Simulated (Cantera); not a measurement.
Cantera run, input and output.

```python
import numpy as np
import cantera as ct

gas = ct.Solution("gri30.yaml")
gas.TPX = 725, 1000000, {'C2H6': 1, 'O2': 3.8, 'N2': 14.3}
inlet = ct.Reservoir(gas, clone=True)
gas.equilibrate("HP")  # start burning
reactor = ct.IdealGasConstPressureReactor(gas, energy="on", clone=False)
exhaust = ct.Reservoir(gas, clone=True)
tau = [0.13, 0.063, 0.031, 0.015, 0.0075, 0.0037, 0.0018, 0.00088, 0.00043, 0.00021, 0.0001, 5.1e-05, 2.5e-05][0]
for a, b in ((inlet, reactor), (reactor, exhaust)):
    ct.MassFlowController(a, b, mdot=lambda t: reactor.mass / tau)
net = ct.ReactorNet([reactor])
show = ['C2H6', 'O2', 'H', 'C2H2', 'HCO', 'HCN', 'NO']

rows = []
print(f"{'tau/s':>10s}{'T/K':>9s}" + "".join(f"{s:>11s}" for s in show))
for tau in [0.13, 0.063, 0.031, 0.015, 0.0075, 0.0037, 0.0018, 0.00088, 0.00043, 0.00021, 0.0001, 5.1e-05, 2.5e-05]:
    net.initial_time = 0.0
    net.advance(30 * tau)
    before = gas.X
    net.advance(40 * tau)
    drift = np.max(np.abs(gas.X - before) / (gas.X + 1e-9))
    rows.append([gas.T, *gas[show].X, drift])
    print(f"{tau:10.3e}{gas.T:9.1f}" + "".join(f"{x:11.3e}" for x in gas[show].X))
```

It prints:

```
     tau/s      T/K       C2H6         O2          H       C2H2        HCO        HCN         NO
 1.300e-01   2478.7  1.214e-08  1.591e-02  3.277e-04  5.108e-08  5.262e-09  4.720e-08  5.584e-03
 6.300e-02   2478.9  2.499e-08  1.603e-02  3.299e-04  1.045e-07  6.913e-09  9.275e-08  5.351e-03
 3.100e-02   2479.1  5.053e-08  1.625e-02  3.341e-04  2.092e-07  1.023e-08  1.726e-07  4.950e-03
 1.500e-02   2479.3  1.036e-07  1.661e-02  3.424e-04  4.211e-07  1.721e-08  3.053e-07  4.306e-03
 7.500e-03   2478.8  2.051e-07  1.711e-02  3.572e-04  8.106e-07  3.078e-08  4.840e-07  3.496e-03
 3.700e-03   2476.4  4.110e-07  1.775e-02  3.854e-04  1.554e-06  5.861e-08  7.057e-07  2.607e-03
 1.800e-03   2470.1  8.351e-07  1.854e-02  4.395e-04  2.941e-06  1.161e-07  9.498e-07  1.807e-03
 8.800e-04   2457.5  1.686e-06  1.955e-02  5.405e-04  5.315e-06  2.312e-07  1.191e-06  1.215e-03
 4.300e-04   2436.1  3.389e-06  2.090e-02  7.231e-04  9.040e-06  4.616e-07  1.420e-06  8.133e-04
 2.100e-04   2404.5  6.747e-06  2.269e-02  1.031e-03  1.431e-05  9.251e-07  1.642e-06  5.472e-04
 1.000e-04   2360.6  1.362e-05  2.508e-02  1.525e-03  2.154e-05  1.917e-06  1.915e-06  3.635e-04
 5.100e-05   2311.3  2.580e-05  2.781e-02  2.137e-03  3.018e-05  3.753e-06  2.280e-06  2.500e-04
 2.500e-05   2248.2  5.214e-05  3.162e-02  2.892e-03  4.384e-05  7.723e-06  2.910e-06  1.649e-04
```

Cantera simulation using GRI-Mech 3.0 (53 species, 325 reactions); the numbers are that mechanism's predictions, not measurements.
